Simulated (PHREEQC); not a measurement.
Dissolve 0.0063 mol H3AsO4, 0.00027 mol NaHCO3 and 0.00041 mol CuSO4 per kg of water at 20 °C. Closed to the air; pH follows from the charge balance.

Computed with PHREEQC (ion-association model, wateq4f.dat).

```
quantity                           before     after
-------------------------------  --------  --------
pH                                   2.47      1.81
Cu+2 (mol/kgw)                   0.000396  0.000404
SO4-2 (mol/kgw)                  0.000321  0.000211
HSO4- (mol/kgw)                   7.51e-5  0.000192
CuSO4 (mol/kgw)                   1.37e-5   5.98e-6
SI of Chalcanthite (CuSO4:5H2O)     -4.50     -4.86
SI of Tenorite (CuO)                -6.40     -7.80
```

### Question
What was changed between the two runs?
A) NaHCO3 from 0.00027 to 0.00135 mol/kgw
B) H3AsO4 from 0.0063 to 0.063 mol/kgw
C) diluted 10-fold with water
D) H3AsO4 left out
E) H3AsO4 from 0.0063 to 0.00567 mol/kgw

### Answer
B, H3AsO4 from 0.0063 to 0.063 mol/kgw

No solid was allowed to form. The database has no arsenate complexes of Cu.
